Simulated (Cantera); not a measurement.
**Reactions in the system H-O-V**

Source: NASA polynomial tables (part measured, part estimated), evaluated in Cantera. Values are per mole of reaction as written; species without (g) are pure solids or liquids, kept so even where they would boil at 1 bar. VO: taken at fixed stoichiometry.

2 OH(g) + 2 VO = V₂O₃ + H₂O(g)

```
T (K)  ΔH° (kJ)  ΔS° (J/K)  ΔG° (kJ)  log10 K
-----  --------  ---------  --------  -------
450      -677.0     -162.0    -604.1    70.12
475      -677.1     -162.2    -600.0    65.98
500      -677.2     -162.4    -595.9    62.26
525      -677.2     -162.6    -591.9    58.89
550      -677.3     -162.7    -587.8    55.83
575      -677.4     -162.8    -583.7    53.03
600      -677.4     -162.9    -579.7    50.46
625      -677.5     -163.0    -575.6    48.11
```
